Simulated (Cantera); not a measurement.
**Adiabatic ignition**

An adiabatic, constant-pressure homogeneous reactor starts with CH4 : C2H6 : O2 : N2 : CO2 = 1 : 0.071 : 3.75 : 12 : 1.7 (molar parts), at 1798 K and 0.553 atm.

Model: GRI-Mech 3.0 (53 species, 325 reactions), integrated in Cantera.

```tsv
t (s)	T (K)	x CH4	x C2H6	x O2	x HCO	x CH2CO	x H2O2
4.00e-6	1795	0.0539	0.00349	0.202	5.89e-9	1.66e-9	3.98e-8
1.94e-5	1790	0.0523	0.00231	0.201	1.25e-6	3.99e-6	9.65e-7
9.43e-5	2330	<1e-12	<1e-12	0.0932	2.23e-8	<1e-12	1.01e-7
0.000458	2489	<1e-12	<1e-12	0.0897	1.02e-8	<1e-12	1.19e-7
0.00222	2580	<1e-12	<1e-12	0.0867	6.54e-9	<1e-12	1.86e-7
0.0108	2574	<1e-12	<1e-12	0.0832	6.28e-9	<1e-12	1.81e-7
0.0524	2569	<1e-12	<1e-12	0.0811	6.14e-9	<1e-12	1.78e-7
0.254	2569	<1e-12	<1e-12	0.0811	6.14e-9	<1e-12	1.78e-7
1.24	2569	<1e-12	<1e-12	0.0811	6.14e-9	<1e-12	1.78e-7
6.00	2569	<1e-12	<1e-12	0.0811	6.14e-9	<1e-12	1.78e-7
```
x: mole fraction; the columns are a selection and need not sum to one.

The time of steepest temperature rise is 67.5 µs. The temperature at 6.00 s is 2569 K. The equilibrium temperature is 2569 K. The x(CH4) at 6.00 s is <1e-12 (gas-phase equilibrium <1e-12), the x(C2H6) at 6.00 s is <1e-12 (gas-phase equilibrium <1e-12) and the x(O2) at 6.00 s is 0.0811 (gas-phase equilibrium 0.0811).
